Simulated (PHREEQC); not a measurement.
Predominance of Ag at 25 °C: total Ag 8e-05 mol/kgw, in an inert sodium salt; pH is set by adding NaOH or an inert acid, and the ionic strength runs from 0.10 to 0.24 mol/kgw over the map. No CO2 enters from the air. The second axis is pe, inside the stability field of water, with full redox equilibrium. The run lets Ag2O, AgMetal precipitate or redissolve, and no other solid.  Each point names the form that holds most of the Ag.

Equilibrium calculation in PHREEQC: ion-association model, wateq4f.dat.

Question: Which form predominates at each of these points? (1) pH 2, pe 15.5 (Eh 0.92 V); (2) pH 1, pe 3.5 (Eh 0.21 V); (3) pH 5, pe -2.5 (Eh -0.15 V); (4) pH 2, pe 11 (Eh 0.65 V).

Answer: (1) Ag+; (2) AgMetal (solid); (3) AgMetal (solid); (4) Ag+.

Phases and species missing from the database can't appear, and slow reactions may keep a real system off this map.
